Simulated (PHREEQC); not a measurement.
Dissolve 7.8 mmol/kgw Na2HPO4 and 0.14 mmol/kgw HBF4 at 25 °C. Closed to the air; pH follows from the charge balance.

The numbers come from PHREEQC with the ion-association model, phreeqc.dat.

Each row changes one thing in this solution. No solid was allowed to form.

```
case                                  pH  ionic strength (mol/kgw)  HPO4-2 (mol/kgw)  H2PO4- (mol/kgw)  H3BO3 (mol/kgw)  NaHPO4- (mol/kgw)
----------------------------------  ----  ------------------------  ----------------  ----------------  ---------------  -----------------
as made                             8.12                    0.0226           0.00710          0.000574         0.000129           0.000121
0.015 mol/kgw CaSO4 added           7.57                    0.0542           0.00340          0.000819         0.000136            4.53e-5
diluted 2-fold with water           8.16                    0.0113           0.00358          0.000288          6.40e-5            3.53e-5
0.0016 mol/kgw Na2CO3 added          [?]                    0.0269           0.00757           7.88e-6          1.84e-5           0.000148
diluted 10-fold with water          8.22                       [?]          0.000719           5.91e-5          1.27e-5            1.77e-6
HBF4 from 0.00014 to 7e-05 mol/kgw  8.42                    0.0229           0.00738          0.000295          5.95e-5           0.000126
```

### Question
Some entries are withheld; supply them.

### Answer

- 0.0016 mol/kgw Na2CO3 added, pH: 9.99
- diluted 10-fold with water, ionic strength (mol/kgw): 0.00228

Species that the database lacks are ignored. Some of these states are supersaturated (in Hydroxyapatite, Fluorite, for instance). Real BF4- forms and hydrolyses slowly; the run takes it at equilibrium.
